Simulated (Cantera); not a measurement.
A perfectly stirred reactor is fed with C2H4 : O2 : N2 = 1 : 1.76 : 6.64 (molar parts), equivalence ratio 1.7, at 1.00 bar; it is adiabatic with a 573 K inlet, and is followed from long to short residence time, starting on the burning branch (τ in s: 0.12, 0.051, 0.021, 0.0086, 0.0035, 0.0014, 0.00059, 0.00024, 9.9e-05, 4.1e-05, 1.7e-05, 6.8e-06).

Detailed kinetics in Cantera: GRI-Mech 3.0 (53 species, 325 reactions). GRI-Mech 3.0 was tuned for natural gas; its chemistry of ethylene as a main component is partial and can be far from experiment.

What does this change do: inlet temperature 573 to 400 K?


```json
[
 {"quantity": "blow-out, bracketed by the residence times tried", "before": "burning at 41.0 µs, out at 17.0 µs", "after": "burning at 99.0 µs, out at 41.0 µs"},
 {"quantity": "x(C2H4) at τ = 0.120 s", "before": "1.75e-6", "after": "3.34e-6"},
 {"quantity": "x(O2) at τ = 0.120 s", "before": "3.35e-5", "after": "4.17e-5"},
 {"quantity": "x(N2O) at τ = 0.120 s", "before": "1.12e-8", "after": "1.24e-8"},
 {"quantity": "x(O) at τ = 0.120 s", "before": "1.90e-5", "after": "7.61e-6"},
 {"quantity": "x(CH2CO) at τ = 0.120 s", "before": "6.61e-7", "after": "1.39e-6"},
 {"quantity": "x(C2H4) at τ = 0.590 ms", "before": "0.000152", "after": "0.000248"},
 {"quantity": "x(O2) at τ = 0.590 ms", "before": "0.00176", "after": "0.00237"},
 {"quantity": "x(N2O) at τ = 0.590 ms", "before": "1.46e-7", "after": "1.07e-7"},
 {"quantity": "x(O) at τ = 0.590 ms", "before": "0.000176", "after": "0.000115"},
 {"quantity": "x(CH2CO) at τ = 0.590 ms", "before": "2.72e-5", "after": "3.96e-5"}
]
```
